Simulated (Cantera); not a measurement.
A Cantera script and what it prints.

```python
import numpy as np
import cantera as ct

gas_names = """
    NO ZrO2 NO2
""".split()
cond_names = """
    Zr(a) Zr(b) Zr(L)
""".split()


# ... load() reads the species with a 1 bar reference pressure and builds the phases ...
species = {s.name: s for s in load("nasa_gas.yaml", gas_names) + load("nasa_condensed.yaml", cond_names)}
# Each term lists the table entries of one substance; the one whose range holds T is used.
reactions = {
    '2 NO(g) + ZrO2(g) = Zr + 2 NO2(g)':
        [(-2, ['NO']), (-1, ['ZrO2']), (1, ['Zr(a)', 'Zr(b)', 'Zr(L)']), (2, ['NO2'])],
}


def pick(names, T):
    return next(species[n] for n in names if species[n].thermo.min_temp <= T <= species[n].thermo.max_temp)


results = []
for label, terms in reactions.items():
    print(label)
    print("     T/K   dH/kJ  dS/(J/K)   dG/kJ   log10 K")
    for T in [300, 1273, 1373, 1473, 1573, 1673]:
        used = [(nu, pick(names, T)) for nu, names in terms]
        dH = sum(nu * s.thermo.h(T) for nu, s in used) / 1e6
        dS = sum(nu * s.thermo.s(T) for nu, s in used) / 1e3
        dG = dH - T * dS / 1e3
        logK = -dG * 1e6 / (ct.gas_constant * T * np.log(10))
        results.append((label, T, dH, dS, dG, logK, [s.name for _, s in used]))
        print(f"{T:8g} {dH:8.1f} {dS:8.1f} {dG:8.1f} {logK:8.2f}")
```

It prints:

```
2 NO(g) + ZrO2(g) = Zr + 2 NO2(g)
     T/K   dH/kJ  dS/(J/K)   dG/kJ   log10 K
     300    172.0   -176.1    224.8   -39.15
    1273    182.8   -166.1    394.2   -16.18
    1373    184.0   -165.2    410.8   -15.63
    1473    185.3   -164.3    427.3   -15.15
    1573    186.6   -163.4    443.7   -14.73
    1673    188.1   -162.5    460.0   -14.36
```

Source: NASA polynomial tables (part measured, part estimated), evaluated in Cantera. Condensed species are held in their standard states even where they would react or evaporate.
